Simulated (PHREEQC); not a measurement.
Model water analysis in mmol/kgw, 25 °C, pH 3.43, pe 10.4:

```json
[
 {"constituent": "Na", "mmol/kgw": "14"},
 {"constituent": "K", "mmol/kgw": "2.08"},
 {"constituent": "Ca", "mmol/kgw": "17.4"},
 {"constituent": "Mg", "mmol/kgw": "0.0841"},
 {"constituent": "Cl", "mmol/kgw": "10.5"},
 {"constituent": "S(6)", "mmol/kgw": "25.7"},
 {"constituent": "Al", "mmol/kgw": "4.25"},
 {"constituent": "Sr", "mmol/kgw": "0.252"},
 {"constituent": "Zn", "mmol/kgw": "0.0051"},
 {"constituent": "Ni", "mmol/kgw": "0.568"}
]
```

Cl is adjusted to close the charge balance.
Valence states are taken as typed.

Computed with PHREEQC (ion-association model, wateq4f.dat).

Each row changes one thing in this solution. No solid was allowed to form.

| case | ionic strength (mol/kgw) | SO4-2 (mol/kgw) | Ca+2 (mol/kgw) | CaSO4 (mol/kgw) | AlSO4+ (mol/kgw) | K+ (mol/kgw) | SI of Gypsum (CaSO4:2H2O) | SI of Celestite (SrSO4) |
|---|---|---|---|---|---|---|---|---|
| as made | 0.0741 | 0.0146 | 0.0116 | 0.00580 | 0.00304 | 0.00200 | +0.05 | +0.27 |
| Mg from 0.0841 to 0.168 mmol/kgw | [?] | 0.0146 | 0.0116 | 0.00579 | 0.00304 | 0.00200 | +0.05 | +0.27 |
| K from 2.08 to 6.24 mmol/kgw | 0.0787 | 0.0147 | 0.0117 | 0.00567 | 0.00303 | [?] | +0.04 | +0.26 |
| all concentrations times 2 at the same typed pH | 0.138 | 0.0266 | 0.0216 | 0.0132 | 0.00583 | 0.00392 | +0.41 | +0.63 |

Some entries are withheld; supply them.


- Mg from 0.0841 to 0.168 mmol/kgw, ionic strength (mol/kgw): 0.0743
- K from 2.08 to 6.24 mmol/kgw, K+ (mol/kgw): 0.00600

Some of these states are supersaturated (in Celestite, Gypsum, for instance).
